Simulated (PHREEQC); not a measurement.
PHREEQC input (ion-association model, wateq4f.dat):

```
SOLUTION 1
  temp 25
  units mmol/kgw
  pH 7 charge
  N(5) 2.29
  Pb 1.1
END
```

Output (species under 1e-08 mol/kgw left out):

```
Initial solution 1.

-----------------------------Solution composition------------------------------

	Elements           Molality       Moles

	N(5)              2.290e-03   2.290e-03
	Pb                1.100e-03   1.100e-03

----------------------------Description of solution----------------------------

                                       pH  =   4.070      Charge balance
                                       pe  =   4.000
                        Activity of water  =   1.000
                 Ionic strength (mol/kgw)  =   3.334e-03
                       Mass of water (kg)  =   1.000e+00
                 Total alkalinity (eq/kg)  =  -9.000e-05
                       Temperature (°C)  =  25.00
                  Electrical balance (eq)  =   8.188e-16
 Percent error, 100*(Cat-|An|)/(Cat+|An|)  =   0.00
                               Iterations  =   9
                                  Total H  = 1.110125e+02
                                  Total O  = 5.551309e+01

----------------------------Distribution of species----------------------------

                                               Log       Log       Log    mole V
   Species          Molality    Activity  Molality  Activity     Gamma  cm³/mol

   H+              9.021e-05   8.513e-05    -4.045    -4.070    -0.025      0.00
   H2O             5.551e+01   9.999e-01     1.744    -0.000     0.000     18.07
N(5)          2.290e-03
   NO3-            2.262e-03   2.122e-03    -2.645    -2.673    -0.028     (0)
   PbNO3+          2.785e-05   2.615e-05    -4.555    -4.583    -0.027     (0)
Pb            1.100e-03
   Pb+2            1.072e-03   8.334e-04    -2.970    -3.079    -0.109     (0)
   PbNO3+          2.785e-05   2.615e-05    -4.555    -4.583    -0.027     (0)
   PbOH+           2.033e-07   1.909e-07    -6.692    -6.719    -0.027     (0)

------------------------------Saturation indices-------------------------------

  Phase               SI** log IAP   log K(298 K,   1 atm)

  H2(g)           -16.14    -19.29   -3.15  H2
  H2O(g)           -1.51     -0.00    1.51  H2O
  Litharge         -7.66      5.06   12.72  PbO
  Massicot         -7.85      5.06   12.91  PbO
  Minium          -42.37     31.32   73.69  Pb3O4
  O2(g)           -50.91    -53.80   -2.89  O2
  Pb(OH)2          -3.09      5.06    8.15  Pb(OH)2
  Pb2O(OH)2       -16.08     10.12   26.20  PbO:Pb(OH)2
  Pb2O3           -34.78     26.26   61.04  Pb2O3
  PbMetal         -15.35    -11.08    4.27  Pb
  PbO:0.3H2O       -7.92      5.06   12.98  PbO:0.33H2O
  Plattnerite     -28.10     21.20   49.30  PbO2

**For a gas, SI = log10(fugacity). Fugacity = pressure * phi / 1 atm.
  For ideal gases, phi = 1.
```

This is a speciation only: nothing precipitates in the calculation. Rows of some solids may be left out of the saturation table. The pe isn't typed and stays at its default of 4, so the indices of metals, sulfur and redox gases mean little.
